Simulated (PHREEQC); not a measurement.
Make-up at 50 °C: 0.26 mol/kgw FeCl3, 0.00034 mol/kgw H3AsO4, 0.00033 mol/kgw NaF and 0.00029 mol/kgw Na2SO4. Closed to the air; pH follows from the charge balance.

Equilibrium calculation in PHREEQC: ion-association model, wateq4f.dat.

Problem. Give the saturation index SI = log(IAP/K) of Jarosite-Na (NaFe3(SO4)2(OH)6), Halite (NaCl), Goethite (FeOOH), Hematite (Fe2O3), before anything precipitates. Which could form?

Solution. Jarosite-Na -4.37; Halite -5.33; Goethite +4.29; Hematite +10.71. Supersaturated: Goethite, Hematite. (pH 1.77.)

Ionic strength above about 0.7 mol/kgw puts this run outside the model's range. The database's scorodite may be far more soluble than the real mineral, and it has no iron arsenate complexes; the constant wasn't checked at its source. At this temperature some constants are extrapolated from 25 °C, and those without enthalpy data are left unchanged. Fluoro complexes past AlF4- and FeF3 are missing from the database.
